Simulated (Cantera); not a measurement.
## Ignition delay

Mixture: C₂H₄ : O₂ : N₂ = 1 : 3.7 : 15.6 (molar parts), at 1400000 Pa, adiabatic and at constant pressure. Ignition delay is the time to a rise of 400 K.

Detailed kinetics in Cantera: GRI-Mech 3.0 (53 species, 325 reactions). GRI-Mech 3.0 was tuned for natural gas; its chemistry of ethylene as a main component is partial and can be far from experiment. The pressure lies above the range GRI-Mech 3.0 was tuned for (to about 10 atm).

```csv
T0 (K),delay (ms)
1100,10.7
1175,2.00
1250,0.347
1325,0.0720
1400,0.0182
1475,0.00693
1550,0.00380
1625,0.00248
```

The apparent activation energy between 1475 and 1625 K is 140 kJ/mol.
